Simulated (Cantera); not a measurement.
An isothermal, constant-pressure homogeneous reactor starts with C2H4 : O2 : N2 = 0.021 : 0.011 : 1 (molar parts), equivalence ratio 5.7, at 1025 K and 16.8 atm.

Detailed kinetics in Cantera: GRI-Mech 3.0 (53 species, 325 reactions). GRI-Mech 3.0 was tuned for natural gas; its chemistry of ethylene as a main component is partial and can be far from experiment. GRI-Mech 3.0 stops at C3 and has no aromatics, soot or wall deposition, so with more carbon than oxygen in the feed, carbon stays in small species such as C2H2 where larger ones or solid carbon would form. The pressure lies above the range GRI-Mech 3.0 was tuned for (to about 10 atm).

x: mole fraction; the columns are a selection and need not sum to one.

```json
[
 {"t (s)": "2.00e-6", "x C2H4": "0.0203", "x O2": "0.0107", "x O": "<1e-12", "x NO": "<1e-12", "x C2H2": "1.87e-12"},
 {"t (s)": "9.71e-6", "x C2H4": "0.0203", "x O2": "0.0107", "x O": "<1e-12", "x NO": "<1e-12", "x C2H2": "9.07e-12"},
 {"t (s)": "4.72e-5", "x C2H4": "0.0203", "x O2": "0.0107", "x O": "<1e-12", "x NO": "<1e-12", "x C2H2": "4.41e-11"},
 {"t (s)": "0.000229", "x C2H4": "0.0203", "x O2": "0.0107", "x O": "<1e-12", "x NO": "<1e-12", "x C2H2": "2.14e-10"},
 {"t (s)": "0.00111", "x C2H4": "0.0203", "x O2": "0.0107", "x O": "<1e-12", "x NO": "<1e-12", "x C2H2": "?"},
 {"t (s)": "0.00540", "x C2H4": "0.0203", "x O2": "0.0107", "x O": "<1e-12", "x NO": "<1e-12", "x C2H2": "?"},
 {"t (s)": "0.0262", "x C2H4": "0.0203", "x O2": "0.0107", "x O": "<1e-12", "x NO": "<1e-12", "x C2H2": "?"},
 {"t (s)": "0.127", "x C2H4": "0.0203", "x O2": "0.0107", "x O": "<1e-12", "x NO": "<1e-12", "x C2H2": "?"},
 {"t (s)": "0.618", "x C2H4": "0.0118", "x O2": "3.32e-8", "x O": "<1e-12", "x NO": "<1e-12", "x C2H2": "?"},
 {"t (s)": "3.00", "x C2H4": "0.0116", "x O2": "<1e-12", "x O": "<1e-12", "x NO": "<1e-12", "x C2H2": "?"}
]
```

Q: Some entries are withheld; supply them.

A: 
- 0.00111, x C2H2: 1.04e-9
- 0.00540, x C2H2: 5.04e-9
- 0.0262, x C2H2: 2.45e-8
- 0.127, x C2H2: 1.19e-7
- 0.618, x C2H2: 0.000275
- 3.00, x C2H2: 0.000526
